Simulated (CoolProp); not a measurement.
The fluid at 298.15 K and 0.00784 MPa flows at 9.6 m/s in a round tube of 2 mm bore and 15 µm roughness, fully developed (64/Re and Nu = 3.66 if laminar; Colebrook and Gnielinski if turbulent). The same conditions are run with several fluids, on thermodynamics alone (safety and materials aside).

The numbers come from the reference Helmholtz-energy equation of state of each fluid (n-pentane: Thol 2019; CF4 (R14): Platzer 1990; CHF3 (R23): Penoncello 2003; R1234yf: Lemmon 2022; C3F8 (R218): Lemmon 2006) in CoolProp. The equations of Platzer and Polt are older, rougher fits.

Q: Rank n-pentane, CF4 (R14), CHF3 (R23), R1234yf, C3F8 (R218) by Reynolds number, highest first.

A: C3F8 (R218) (916), n-pentane (649), R1234yf (560), CF4 (R14) (311), CHF3 (R23) (285)

| fluid | Darcy friction factor | pressure drop (Pa/m) | heat-transfer coefficient (W/(m² K)) | mass flow (kg/h) |
|---|---|---|---|---|
| n-pentane | 0.0986 | 520 | 26.4 | 0.0249 |
| CF4 (R14) | 0.206 | 1320 | 29.3 | 0.0302 |
| CHF3 (R23) | 0.224 | 1150 | 24.7 | 0.0241 |
| R1234yf | 0.114 | 951 | 25.4 | 0.0392 |
| C3F8 (R218) | 0.0698 | 958 | 22.9 | 0.0647 |

Transport values come from each fluid's own correlations; those of n-pentane, CF4 (R14), R1234yf, C3F8 (R218) are estimates that may be off by 10 % or more.
